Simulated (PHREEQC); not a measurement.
Predominance of Fe at 25 °C: total Fe 1e-06 mol/kgw, in an inert sodium salt; pH is set by adding NaOH or an inert acid, and the ionic strength runs from 0.0011 to 0.58 mol/kgw over the map. No CO2 enters from the air. The second axis is log10 of total S(6) in mol/kgw; Fe is present as Fe(3), under 0.21 atm of O2. Only these solids could form: Hematite, Jarosite-Na.  Each point names the form that holds most of the Fe.

Equilibrium calculation in PHREEQC: ion-association model, wateq4f.dat.

Problem. At log total S(6) = -3.9, how does the predominant form change with pH (grid from 1 to 13, step 1)?

Solution. Fe+3 at pH 1; Hematite (solid) at pH 2 to 13.

Problem. At log total S(6) = -2.23, how does the predominant form change with pH (grid from 1 to 13, step 1)?

Solution. Fe+3 at pH 1; Hematite (solid) at pH 2 to 13.

Phases and species missing from the database can't appear, and slow reactions may keep a real system off this map.
